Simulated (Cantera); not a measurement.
# Dilute partial oxidation

An isothermal, constant-pressure homogeneous reactor starts with 1.47 % C2H4, 0.353 % O2, 98.2 % N2, equivalence ratio 12, at 1150 K and 7500 Torr.

Model: GRI-Mech 3.0 (53 species, 325 reactions), integrated in Cantera. GRI-Mech 3.0 was tuned for natural gas; its chemistry of ethylene as a main component is partial and can be far from experiment. GRI-Mech 3.0 stops at C3 and has no aromatics, soot or wall deposition, so with more carbon than oxygen in the feed, carbon stays in small species such as C2H2 where larger ones or solid carbon would form.

```json
[
 {"t (s)": "0.000100", "x C2H4": "0.0147", "x O2": "0.00353", "x OH": "<1e-12", "x H": "<1e-12", "x HCN": "<1e-12", "x CO": "8.68e-12"},
 {"t (s)": "0.000335", "x C2H4": "0.0147", "x O2": "0.00353", "x OH": "<1e-12", "x H": "<1e-12", "x HCN": "<1e-12", "x CO": "8.53e-11"},
 {"t (s)": "0.00112", "x C2H4": "0.0147", "x O2": "0.00353", "x OH": "1.49e-12", "x H": "6.26e-11", "x HCN": "<1e-12", "x CO": "7.13e-9"},
 {"t (s)": "0.00377", "x C2H4": "0.0112", "x O2": "0.000641", "x OH": "5.71e-8", "x H": "5.54e-7", "x HCN": "9.21e-10", "x CO": "0.00311"},
 {"t (s)": "0.0126", "x C2H4": "0.0103", "x O2": "5.52e-5", "x OH": "9.61e-10", "x H": "7.41e-8", "x HCN": "1.13e-9", "x CO": "0.00435"},
 {"t (s)": "0.0423", "x C2H4": "0.00996", "x O2": "6.69e-6", "x OH": "1.01e-10", "x H": "2.79e-8", "x HCN": "1.17e-9", "x CO": "0.00466"},
 {"t (s)": "0.142", "x C2H4": "0.00947", "x O2": "1.64e-7", "x OH": "4.66e-11", "x H": "2.03e-8", "x HCN": "1.20e-9", "x CO": "0.00492"},
 {"t (s)": "0.475", "x C2H4": "0.00848", "x O2": "3.51e-11", "x OH": "2.93e-11", "x H": "1.56e-8", "x HCN": "1.22e-9", "x CO": "0.00513"},
 {"t (s)": "1.59", "x C2H4": "0.00719", "x O2": "<1e-12", "x OH": "2.46e-11", "x H": "1.42e-8", "x HCN": "1.22e-9", "x CO": "0.00517"},
 {"t (s)": "5.34", "x C2H4": "0.00647", "x O2": "<1e-12", "x OH": "2.26e-11", "x H": "1.27e-8", "x HCN": "1.22e-9", "x CO": "0.00516"},
 {"t (s)": "17.9", "x C2H4": "0.00588", "x O2": "<1e-12", "x OH": "1.77e-11", "x H": "8.97e-9", "x HCN": "1.22e-9", "x CO": "0.00513"},
 {"t (s)": "60.0", "x C2H4": "0.00503", "x O2": "<1e-12", "x OH": "1.19e-11", "x H": "5.19e-9", "x HCN": "1.22e-9", "x CO": "0.00507"}
]
```
x: mole fraction; the columns are a selection and need not sum to one.

Equilibrium at this temperature and pressure: C2H4 0.000960, O2 <1e-12, OH <1e-12, H 1.50e-9, HCN 0.00971, CO 0.00701 (gas phase only).
